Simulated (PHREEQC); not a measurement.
A made-up water analysis in mg/L, 60 °C, pH 7.29, pe -0.9: Na 4340; K 380; Ca 38; Mg 294; Cl 7380; S(6) as SO4 374; Alkalinity as HCO3 0.55; Br 288; Li 4.26; Si as SiO2 3.7.

Cl is adjusted to close the charge balance.
Valence states are taken as typed.

The numbers come from PHREEQC with the ion-association model, phreeqc.dat.

Task: Give the saturation index SI = log(IAP/K) of Quartz (SiO2), Chalcedony (SiO2), SiO2(a) (SiO2), Sylvite (KCl), before anything precipitates. Which could form?

Result: Quartz -0.66; Chalcedony -0.99; SiO2(a) -1.73; Sylvite -4.06. All of them are undersaturated. (pH 7.29.)

Away from 25 °C the constants follow the database's enthalpies or fits; those with neither stay at their 25 °C values.

A positive SI says that a solid can form, not how fast.
